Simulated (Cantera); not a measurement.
An isothermal, constant-pressure homogeneous reactor starts with C₂H₆ : O₂ : N₂ = 0.02 : 0.003 : 1 (molar parts), at 1248 K and 750 Torr. Integrator tolerance rtol = 1e-08.

Computed with Cantera and GRI-Mech 3.0 (53 species, 325 reactions). GRI-Mech 3.0 stops at C3 and has no aromatics, soot or wall deposition, so with more carbon than oxygen in the feed, carbon stays in small species such as C2H2 where larger ones or solid carbon would form.

What does this change do: temperature 1248 to 900 K?


```json
[
 {"quantity": "x(C₂H₆) at 2.00 s", "before": "5.69e-6 (gas-phase equilibrium 1.33e-6)", "after": "0.0195 (gas-phase equilibrium 3.72e-5)"},
 {"quantity": "x(O₂) at 2.00 s", "before": "4.62e-8 (gas-phase equilibrium <1e-12)", "after": "0.00293 (gas-phase equilibrium <1e-12)"},
 {"quantity": "x(C₂H₂) at 2.00 s", "before": "0.0123 (gas-phase equilibrium 0.00277)", "after": "1.82e-12 (gas-phase equilibrium 0.000239)"},
 {"quantity": "x(C₂H) at 2.00 s", "before": "2.23e-11 (gas-phase equilibrium 2.12e-12)", "after": "<1e-12 (gas-phase equilibrium <1e-12)"},
 {"quantity": "x(NO) at 2.00 s", "before": "2.93e-10 (gas-phase equilibrium <1e-12)", "after": "<1e-12 (gas-phase equilibrium <1e-12)"},
 {"quantity": "x(HO₂) at 2.00 s", "before": "5.44e-12 (gas-phase equilibrium <1e-12)", "after": "3.51e-7 (gas-phase equilibrium <1e-12)"},
 {"quantity": "x(CH₃) at 2.00 s", "before": "4.69e-7 (gas-phase equilibrium 3.28e-7)", "after": "3.76e-10 (gas-phase equilibrium 1.41e-9)"}
]
```
Below about 1000 K GRI-Mech 3.0 lacks low-temperature oxidation paths.

What does this change do: pressure from 750 Torr to 3750 Torr?


| quantity | before | after |
|---|---|---|
| x(C₂H₆) at 2.00 s | 5.69e-6 (gas-phase equilibrium 1.33e-6) | 5.41e-5 (gas-phase equilibrium 8.32e-6) |
| x(O₂) at 2.00 s | 4.62e-8 (gas-phase equilibrium <1e-12) | <1e-12 (gas-phase equilibrium <1e-12) |
| x(C₂H₂) at 2.00 s | 0.0123 (gas-phase equilibrium 0.00277) | 0.00857 (gas-phase equilibrium 0.00154) |
| x(C₂H) at 2.00 s | 2.23e-11 (gas-phase equilibrium 2.12e-12) | 1.33e-11 (gas-phase equilibrium <1e-12) |
| x(NO) at 2.00 s | 2.93e-10 (gas-phase equilibrium <1e-12) | 2.14e-11 (gas-phase equilibrium <1e-12) |
| x(HO₂) at 2.00 s | 5.44e-12 (gas-phase equilibrium <1e-12) | <1e-12 (gas-phase equilibrium <1e-12) |
| x(CH₃) at 2.00 s | 4.69e-7 (gas-phase equilibrium 3.28e-7) | 5.79e-7 (gas-phase equilibrium 3.67e-7) |

What does this change do: temperature 1248 to 1200 K?


```csv
quantity,before,after
x(C₂H₆) at 2.00 s,5.69e-6 (gas-phase equilibrium 1.33e-6),2.03e-5 (gas-phase equilibrium 2.77e-6)
x(O₂) at 2.00 s,4.62e-8 (gas-phase equilibrium <1e-12),1.15e-8 (gas-phase equilibrium <1e-12)
x(C₂H₂) at 2.00 s,0.0123 (gas-phase equilibrium 0.00277),0.00990 (gas-phase equilibrium 0.00231)
x(C₂H) at 2.00 s,2.23e-11 (gas-phase equilibrium 2.12e-12),1.00e-11 (gas-phase equilibrium <1e-12)
x(NO) at 2.00 s,2.93e-10 (gas-phase equilibrium <1e-12),1.15e-10 (gas-phase equilibrium <1e-12)
x(HO₂) at 2.00 s,5.44e-12 (gas-phase equilibrium <1e-12),2.55e-12 (gas-phase equilibrium <1e-12)
x(CH₃) at 2.00 s,4.69e-7 (gas-phase equilibrium 3.28e-7),3.86e-7 (gas-phase equilibrium 2.27e-7)
```
